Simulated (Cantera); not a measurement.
A Cantera script and what it prints.

```python
import numpy as np
import cantera as ct

gas_names = """
    HCL H
""".split()
cond_names = """
    TiCL4(L) Ti(a) Ti(b) Ti(L) TiCL2(s) TiCL3(s)
""".split()


def load(file, names, dense=False):
    # The tables refer to 1 bar. Condensed volumes are neglected.
    table = {s.name: s for s in ct.Species.list_from_file(file)}
    out = []
    for n in names:
        d = dict(table[n].input_data)
        d["thermo"] = dict(d["thermo"], **{"reference-pressure": 1e5})
        if dense:
            d["equation-of-state"] = {"model": "constant-volume", "density": "1e6 g/cm^3"}
        out.append(ct.Species.from_dict(d))
    return out


species = {s.name: s for s in load("nasa_gas.yaml", gas_names) + load("nasa_condensed.yaml", cond_names)}
# Each term lists the table entries of one substance; the one whose range holds T is used.
reactions = {
    'TiCl4 + Ti = 2 TiCl2':
        [(-1, ['TiCL4(L)']), (-1, ['Ti(a)', 'Ti(b)', 'Ti(L)']), (2, ['TiCL2(s)'])],
    'Ti + 3 HCl(g) = TiCl3 + 3 H(g)':
        [(-1, ['Ti(a)', 'Ti(b)', 'Ti(L)']), (-3, ['HCL']), (1, ['TiCL3(s)']), (3, ['H'])],
}


def pick(names, T):
    return next(species[n] for n in names if species[n].thermo.min_temp <= T <= species[n].thermo.max_temp)


results = []
for label, terms in reactions.items():
    print(label)
    print("     T/K   dH/kJ  dS/(J/K)   dG/kJ   log10 K")
    for T in [373, 423, 473, 523]:
        used = [(nu, pick(names, T)) for nu, names in terms]
        dH = sum(nu * s.thermo.h(T) for nu, s in used) / 1e6
        dS = sum(nu * s.thermo.s(T) for nu, s in used) / 1e3
        dG = dH - T * dS / 1e3
        logK = -dG * 1e6 / (ct.gas_constant * T * np.log(10))
        results.append((label, T, dH, dS, dG, logK, [s.name for _, s in used]))
        print(f"{T:8g} {dH:8.1f} {dS:8.1f} {dG:8.1f} {logK:8.2f}")
```

Result:

```
TiCl4 + Ti = 2 TiCl2
     T/K   dH/kJ  dS/(J/K)   dG/kJ   log10 K
     373   -228.9   -114.9   -186.1    26.06
     423   -230.2   -118.2   -180.2    22.26
     473   -231.4   -120.8   -174.3    19.24
     523   -232.5   -123.1   -168.2    16.80
Ti + 3 HCl(g) = TiCl3 + 3 H(g)
     T/K   dH/kJ  dS/(J/K)   dG/kJ   log10 K
     373    212.7    -97.0    248.9   -34.85
     423    215.0    -91.0    253.6   -31.31
     473    217.4    -85.7    258.0   -28.49
     523    219.8    -81.0    262.1   -26.18
```

Standard-state values (1 bar) from the NASA 1993 polynomials, evaluated with Cantera. Condensed species are held in their standard states even where they would react or evaporate.
